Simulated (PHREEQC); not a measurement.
3 g of hydrous ferric oxide (600 m²/g; 0.2 weak and 0.005 strong sites per Fe, Dzombak-Morel constants, diffuse double layer) in 1 kg of water with 0.005 mol/kgw of an inert sodium salt and 6.6 mmol/kgw CuSO4 and 0.12 mmol/kgw Na2HAsO4, at 25 °C; the pH is set by adding NaOH or the inert anion's acid. Oxygen is held at 0.21 atm. CO2 from the air is kept out. Precipitation was switched off in this run.

Base run: PHREEQC, ion-association model, wateq4f.dat. Each further column changes one thing. The table gives Cu sorbed (%).

| pH | base | no electrostatic term (-no_edl) | background salt from 0.005 to 0.0005 mol/kgw | oxide from 3 to 15 g/kgw |
|---|---|---|---|---|
| 4 | 5.5 | 7.3 | 5.6 | 29.3 |
| 4.67 | 30.3 | 43.7 | 30.5 | 82.9 |
| 5.33 | 59.4 | 83.4 | 59.1 | 98.7 |
| 6 | 71.9 | 96.9 | 71.3 | 99.9 |
| 6.67 | 75.2 | 99.6 | 74.5 | 100.0 |
| 7.33 | 75.3 | 99.9 | 74.6 | 100.0 |
| 8 | 73.1 | 99.7 | 72.6 | 100.0 |
| 8.67 | 66.4 | 98.6 | 66.1 | 100.0 |
| 9.33 | 57.9 | 93.9 | 57.7 | 100.0 |
| 10 | 54.3 | 74.4 | 54.2 | 100.0 |
| 10.67 | 52.3 | 28.3 | 52.3 | 100.0 |
| 11.33 | 49.7 | 4.2 | 50.0 | 99.9 |
| 12 | 43.9 | 0.5 | 44.4 | 99.5 |

In at least one series the solution becomes supersaturated in solids that the run did not let form, among them Tenorite, Brochantite, Antlerite. The database has no arsenate complexes of Cu. The database's constant for dissolved Cu(OH)2 is higher than later reviews accept.
